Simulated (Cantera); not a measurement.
Stirred combustor or abatement burner

A perfectly stirred reactor is fed with C2H6 : O2 : N2 = 1 : 2.06 : 7.74 (molar parts), at 0.260 bar; it is adiabatic with a 500 K inlet, and is followed from long to short residence time, starting on the burning branch (τ in s: 0.065, 0.025, 0.0097, 0.0037, 0.0014, 0.00056, 0.00022, 8.3e-05, 3.2e-05).

Model: GRI-Mech 3.0 (53 species, 325 reactions), integrated in Cantera.

| τ (s) | T (K) | x C2H6 | x O2 | x O | x HCN | x C2H4 | x HO2 | x N2O |
|---|---|---|---|---|---|---|---|---|
| 0.065 | 1943 | 5.01e-6 | 0.000229 | 1.15e-5 | 0.000188 | 8.84e-6 | 2.44e-8 | 3.31e-8 |
| 0.025 | 1938 | 1.23e-5 | 0.000522 | 1.67e-5 | 0.000337 | 2.26e-5 | 6.25e-8 | 4.75e-8 |
| 0.0097 | 1931 | 3.08e-5 | 0.00119 | 2.60e-5 | 0.000419 | 5.92e-5 | 1.78e-7 | 4.43e-8 |
| 0.0037 | 1912 | 8.22e-5 | 0.00285 | 4.42e-5 | 0.000344 | 0.000164 | 6.05e-7 | 2.70e-8 |
| 0.0014 | 1860 | 0.000264 | 0.00769 | 7.74e-5 | 0.000172 | 0.000536 | 2.88e-6 | 1.11e-8 |
| 0.00056 | 500 | 0.0926 | 0.191 | <1e-12 | <1e-12 | <1e-12 | <1e-12 | <1e-12 |
| 0.00022 | 500 | 0.0926 | 0.191 | <1e-12 | <1e-12 | <1e-12 | <1e-12 | <1e-12 |
| 8.3e-5 | 500 | 0.0926 | 0.191 | <1e-12 | <1e-12 | <1e-12 | <1e-12 | <1e-12 |
| 3.2e-5 | 500 | 0.0926 | 0.191 | <1e-12 | <1e-12 | <1e-12 | <1e-12 | <1e-12 |
x: mole fraction; the columns are a selection and need not sum to one.
